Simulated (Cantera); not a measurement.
Source: NASA polynomial tables (part measured, part estimated), evaluated in Cantera. Values are per mole of reaction as written; species without (g) are pure solids or liquids, kept so even where they would boil at 1 bar.

2 MgCO3 + 2 CH3(g) + 5 H2(g) ⇌ 2 C2H5OH(g) + 2 Mg(OH)2, with ΔH° = -389.8 kJ and ΔS° = -486.0 J/K at 300 K.

### Question
How far is the shortcut ΔG° ≈ ΔH°(300 K) − T·ΔS°(300 K) from the full temperature-dependent value at 473, 523, 573, 623, 673, 723, 773, 823, 873, 923, 973 K?

### Answer
```csv
T (K),shortcut (kJ),full (kJ),difference (kJ),difference in log10 K
473,-159.9,-156.7,-3.2,0.35
523,-135.6,-130.7,-4.9,0.49
573,-111.3,-104.5,-6.8,0.62
623,-87.0,-78.1,-8.9,0.74
673,-62.7,-51.6,-11.1,0.86
723,-38.4,-25.0,-13.4,0.97
773,-14.1,1.7,-15.8,1.07
823,10.2,28.5,-18.3,1.16
873,34.5,55.3,-20.8,1.25
923,58.8,82.2,-23.4,1.33
973,83.1,109.2,-26.1,1.40
```
The shortcut ignores the heat-capacity change of the reaction.
